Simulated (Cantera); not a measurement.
A Cantera script and what it prints.

```python
import numpy as np
import cantera as ct

gas_names = """
    O2 CO
""".split()
cond_names = """
    Ti(b) TiC(s) TiO(b) TiO2(ru) Ti2O3(b) Ti3O5(b) Ti4O7(s)
""".split()


def load(file, names, dense=False):
    # The tables refer to 1 bar. Condensed volumes are neglected.
    table = {s.name: s for s in ct.Species.list_from_file(file)}
    out = []
    for n in names:
        d = dict(table[n].input_data)
        d["thermo"] = dict(d["thermo"], **{"reference-pressure": 1e5})
        if dense:
            d["equation-of-state"] = {"model": "constant-volume", "density": "1e6 g/cm^3"}
        out.append(ct.Species.from_dict(d))
    return out


species = {s.name: s for s in load("nasa_gas.yaml", gas_names) + load("nasa_condensed.yaml", cond_names)}
T = 1700
g = {n: (s.thermo.h(T) - T * s.thermo.s(T)) / (ct.gas_constant * T * np.log(10)) for n, s in species.items()}
valid = cond_names  # the entries whose range holds T


def stable(la, lb):
    # potentials (over RT ln 10) of the two non-metals from log10 p(O2) and log10 p(CO) in bar
    mu = {}
    mu["O"] = (g["O2"] + la) / 2
    mu["C"] = (g["CO"] + lb - 1 * mu["O"]) / 1
    cost = {}
    for n in valid:
        c = species[n].composition
        cost[n] = (g[n] - sum(c.get(e, 0) * m for e, m in mu.items())) / c["Ti"]
    return min(cost, key=cost.get)


results = []
for lb in [1, 0.2, -0.7, -1.5, -2.3, -3.2, -4, -4.8, -5.7, -6.5, -7.3, -8.2, -9]:
    row = [stable(la, lb) for la in [-18, -16.6, -15.2, -13.8, -12.5, -11.1, -9.7, -8.3, -6.9, -5.5, -4.2, -2.8, -1.4, 0]]
    results.append(row)
    print(f"{lb:6.1f}  " + " ".join(f"{valid.index(n):x}" for n in row))
print("key: " + ", ".join(f"{i:x} {n}" for i, n in enumerate(valid)))
```

It prints:

```
   1.0  1 1 1 5 6 3 3 3 3 3 3 3 3 3
   0.2  1 1 5 5 6 3 3 3 3 3 3 3 3 3
  -0.7  1 1 5 5 6 3 3 3 3 3 3 3 3 3
  -1.5  1 4 5 5 6 3 3 3 3 3 3 3 3 3
  -2.3  1 4 5 5 6 3 3 3 3 3 3 3 3 3
  -3.2  4 4 5 5 6 3 3 3 3 3 3 3 3 3
  -4.0  4 4 5 5 6 3 3 3 3 3 3 3 3 3
  -4.8  4 4 5 5 6 3 3 3 3 3 3 3 3 3
  -5.7  4 4 5 5 6 3 3 3 3 3 3 3 3 3
  -6.5  4 4 5 5 6 3 3 3 3 3 3 3 3 3
  -7.3  4 4 5 5 6 3 3 3 3 3 3 3 3 3
  -8.2  4 4 5 5 6 3 3 3 3 3 3 3 3 3
  -9.0  4 4 5 5 6 3 3 3 3 3 3 3 3 3
key: 0 Ti(b), 1 TiC(s), 2 TiO(b), 3 TiO2(ru), 4 Ti2O3(b), 5 Ti3O5(b), 6 Ti4O7(s)
```

Source: NASA polynomial tables (part measured, part estimated), evaluated in Cantera. TiC, TiO: taken at fixed stoichiometry. Not in the tables: Magnéli phases beyond Ti4O7, TiC-TiO solid solutions. Part of the grid cannot be reached: there another gas would pass 10 bar, or a non-metal would condense.
